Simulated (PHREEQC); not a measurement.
Part of a PHREEQC output (ion-association model, wateq4f.dat) (species under 1e-09 mol/kgw left out):

```
Initial solution 1.

-----------------------------Solution composition------------------------------

	Elements           Molality       Moles

	Ca                6.300e-01   6.300e-01
	Cl                1.260e+00   1.260e+00
	Na                1.960e+00   1.960e+00
	S(6)              9.800e-01   9.800e-01

----------------------------Description of solution----------------------------

                                       pH  =   7.158      Charge balance
                                       pe  =   4.000
                        Activity of water  =   0.929
                 Ionic strength (mol/kgw)  =   2.832e+00
                       Mass of water (kg)  =   1.000e+00
                 Total alkalinity (eq/kg)  =   4.120e-16
                       Temperature (°C)  =  25.00
                  Electrical balance (eq)  =   1.003e-11
 Percent error, 100*(Cat-|An|)/(Cat+|An|)  =   0.00
                               Iterations  =   8
                                  Total H  = 1.110124e+02
                                  Total O  = 5.942622e+01

----------------------------Distribution of species----------------------------

                                               Log       Log       Log    mole V
   Species          Molality    Activity  Molality  Activity     Gamma  cm³/mol

   OH-             2.624e-07   1.338e-07    -6.581    -6.874    -0.292     (0)
   H+              9.678e-08   6.952e-08    -7.014    -7.158    -0.144      0.00
   H2O             5.551e+01   9.293e-01     1.744    -0.032     0.000     18.07
Ca            6.300e-01
   CaSO4           3.284e-01   6.304e-01    -0.484    -0.200     0.283     (0)
   Ca+2            3.016e-01   1.083e-01    -0.521    -0.965    -0.445     (0)
   CaOH+           3.797e-07   2.402e-07    -6.421    -6.619    -0.199     (0)
   CaHSO4+         1.978e-07   2.567e-07    -6.704    -6.591     0.113     (0)
Cl            1.260e+00
   Cl-             1.260e+00   7.086e-01     0.100    -0.150    -0.250     (0)
Na            1.960e+00
   Na+             1.618e+00   1.426e+00     0.209     0.154    -0.055     (0)
   NaSO4-          3.423e-01   2.085e-01    -0.466    -0.681    -0.215     (0)
S(6)          9.800e-01
   NaSO4-          3.423e-01   2.085e-01    -0.466    -0.681    -0.215     (0)
   CaSO4           3.284e-01   6.304e-01    -0.484    -0.200     0.283     (0)
   SO4-2           3.093e-01   2.918e-02    -0.510    -1.535    -1.025     (0)
   HSO4-           3.475e-07   1.972e-07    -6.459    -6.705    -0.246     (0)
   CaHSO4+         1.978e-07   2.567e-07    -6.704    -6.591     0.113     (0)

------------------------------Saturation indices-------------------------------

  Phase               SI** log IAP   log K(298 K,   1 atm)

  Gypsum            2.02     -2.56   -4.58  CaSO4:2H2O
  H2(g)           -22.32    -25.47   -3.15  H2
  H2O(g)           -1.54     -0.03    1.51  H2O
  Halite           -1.58      0.00    1.58  NaCl
  Mirabilite       -0.43     -1.55   -1.11  Na2SO4:10H2O
  O2(g)           -38.62    -41.51   -2.89  O2
  Portlandite      -9.51     13.29   22.80  Ca(OH)2
  Thenardite       -1.05     -1.23   -0.18  Na2SO4

**For a gas, SI = log10(fugacity). Fugacity = pressure * phi / 1 atm.
  For ideal gases, phi = 1.
```

**Question.** What share of the S does its main species hold, and what mean charge does dissolved S carry?

**Answer.** NaSO4- holds 35 % of the S; over all its species the charge per S is -0.98.

No solid was allowed to form. The solution is supersaturated, for example in Gypsum, so a real one may precipitate; this is no full list. Ionic strength above about 0.7 mol/kgw puts this run outside the model's range. Rows of some solids may be left out of the saturation table. The pe isn't typed and stays at its default of 4, so the indices of metals, sulfur and redox gases mean little.
